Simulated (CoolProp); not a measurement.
The fluid at 300 K and 0.261 MPa (liquid) is heated at constant pressure to 448.7 K. The same conditions are run with several fluids, on thermodynamics alone (safety and materials aside).

Model: reference Helmholtz-energy equation of state of each fluid (octamethylcyclotetrasiloxane (D4): Thol 2015; benzene: Thol 2012; acetone: Lemmon 2006; tetradecamethylhexasiloxane (MD4M): Thol 2019; ethanol: Schroeder 2014), in CoolProp.

Problem. Rank octamethylcyclotetrasiloxane (D4), benzene, acetone, tetradecamethylhexasiloxane (MD4M), ethanol by heat (kJ/kg), highest first.

Solution. ethanol (1160), acetone (754), benzene (627), tetradecamethylhexasiloxane (MD4M) (280), octamethylcyclotetrasiloxane (D4) (271)

| fluid | final phase | final density (kg/m³) |
|---|---|---|
| octamethylcyclotetrasiloxane (D4) | liquid | 767 |
| benzene | gas | 5.69 |
| acetone | gas | 4.21 |
| tetradecamethylhexasiloxane (MD4M) | liquid | 737 |
| ethanol | gas | 3.30 |
